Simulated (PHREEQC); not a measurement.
Part of a PHREEQC output (ion-association model, phreeqc.dat) (species under 1e-09 mol/kgw left out):

```
Initial solution 1.

-----------------------------Solution composition------------------------------

	Elements           Molality       Moles

	C(4)              4.518e-03   4.518e-03  Equilibrium with CO2(g)
	Cl                1.268e-02   1.268e-02
	Cu(2)             5.200e-03   5.200e-03
	Fe(3)             7.600e-04   7.600e-04
	S(6)              1.200e-02   1.200e-02

----------------------------Description of solution----------------------------

                                       pH  =   1.773      Charge balance
                                       pe  =   4.000
    Specific Conductance (µS/cm,  15°C)  = 6356
                        Density (g/cm³)  =   1.00075
                               Volume (L)  =   1.00144
                        Activity of water  =   0.999
                 Ionic strength (mol/kgw)  =   3.848e-02
                       Mass of water (kg)  =   1.000e+00
                 Total alkalinity (eq/kg)  =  -2.552e-02
                       Total CO2 (mol/kg)  =   4.518e-03
                       Temperature (°C)  =  15.00
                  Electrical balance (eq)  =   3.449e-15
 Percent error, 100*(Cat-|An|)/(Cat+|An|)  =   0.00
                               Iterations  =  12
                                  Total H  = 1.110365e+02
                                  Total O  = 5.556326e+01

----------------------------Distribution of species----------------------------

                                               Log       Log       Log    mole V
   Species          Molality    Activity  Molality  Activity     Gamma  cm³/mol

   H+              1.946e-02   1.685e-02    -1.711    -1.773    -0.062      0.00
   H2O             5.551e+01   9.991e-01     1.744    -0.000     0.000     18.03
C(4)          4.518e-03
   CO2             4.517e-03   4.557e-03    -2.345    -2.341     0.004     33.93
   (CO2)2          2.663e-07   2.687e-07    -6.575    -6.571     0.004     67.86
   CuHCO3+         1.291e-07   1.082e-07    -6.889    -6.966    -0.076     (0)
   HCO3-           1.219e-07   1.030e-07    -6.914    -6.987    -0.073     24.01
Cl            1.268e-02
   Cl-             1.263e-02   1.052e-02    -1.899    -1.978    -0.079     17.82
   CuCl+           4.284e-05   3.577e-05    -4.368    -4.446    -0.078      3.79
   FeCl+2          9.087e-06   4.574e-06    -5.042    -5.340    -0.298     (0)
   FeCl2+          3.543e-07   2.985e-07    -6.451    -6.525    -0.075     (0)
   CuCl2           1.792e-07   1.808e-07    -6.747    -6.743     0.004     17.53
Cu(2)         5.200e-03
   Cu+2            4.034e-03   2.096e-03    -2.394    -2.679    -0.284    -26.15
   CuSO4           1.123e-03   1.133e-03    -2.950    -2.946     0.004     11.64
   CuCl+           4.284e-05   3.577e-05    -4.368    -4.446    -0.078      3.79
   CuCl2           1.792e-07   1.808e-07    -6.747    -6.743     0.004     17.53
   CuHCO3+         1.291e-07   1.082e-07    -6.889    -6.966    -0.076     (0)
   CuOH+           1.489e-09   1.243e-09    -8.827    -8.906    -0.078     (0)
Fe(3)         7.600e-04
   FeSO4+          5.880e-04   4.953e-04    -3.231    -3.305    -0.075     (0)
   Fe+3            7.282e-05   1.998e-05    -4.138    -4.699    -0.562     (0)
   FeHSO4+2        4.613e-05   2.280e-05    -4.336    -4.642    -0.306     (0)
   Fe(SO4)2-       3.527e-05   2.958e-05    -4.453    -4.529    -0.076     (0)
   FeCl+2          9.087e-06   4.574e-06    -5.042    -5.340    -0.298     (0)
   FeOH+2          8.263e-06   4.160e-06    -5.083    -5.381    -0.298     (0)
   FeCl2+          3.543e-07   2.985e-07    -6.451    -6.525    -0.075     (0)
   Fe(OH)2+        6.527e-08   5.515e-08    -7.185    -7.258    -0.073     (0)
   Fe2(OH)2+4      1.196e-08   7.142e-10    -7.922    -9.146    -1.224     (0)
S(6)          1.200e-02
   SO4-2           5.666e-03   2.842e-03    -2.247    -2.546    -0.300     13.45
   HSO4-           4.507e-03   3.779e-03    -2.346    -2.423    -0.076     39.59
   CuSO4           1.123e-03   1.133e-03    -2.950    -2.946     0.004     11.64
   FeSO4+          5.880e-04   4.953e-04    -3.231    -3.305    -0.075     (0)
   FeHSO4+2        4.613e-05   2.280e-05    -4.336    -4.642    -0.306     (0)
   Fe(SO4)2-       3.527e-05   2.958e-05    -4.453    -4.529    -0.076     (0)

------------------------------Saturation indices-------------------------------

  Phase               SI** log IAP   log K(288 K,   1 atm)

  CO2(g)           -1.00     -2.34   -1.34  CO2	 Pressure   0.1 atm, phi 0.999
  Fe(OH)3(a)       -4.27      0.62    4.89  Fe(OH)3
  Goethite          1.25      0.62   -0.63  FeOOH
  H2(g)           -11.58    -14.65   -3.07  H2
  H2O(g)           -1.77     -0.00    1.77  H2O
  Hematite          4.46      1.24   -3.22  Fe2O3
  O2(g)           -63.60    -66.42   -2.81  O2

**For a gas, SI = log10(fugacity). Fugacity = pressure * phi / 1 atm.
  For ideal gases, phi = 1.
```

Problem. What share of the Cu does its main species hold, and what mean charge does dissolved Cu carry?

Solution. Cu+2 holds 78 % of the Cu; over all its species the charge per Cu is 1.56.

This is a speciation only: nothing precipitates in the calculation. Examples of supersaturated solids here: Hematite (slow to form), Goethite (slow to form). Others may be too. Rows of some solids may be left out of the saturation table. The pe isn't typed and stays at its default of 4, so the indices of metals, sulfur and redox gases mean little. Solids whose constants lack an enthalpy keep their 25 °C log K in the table.
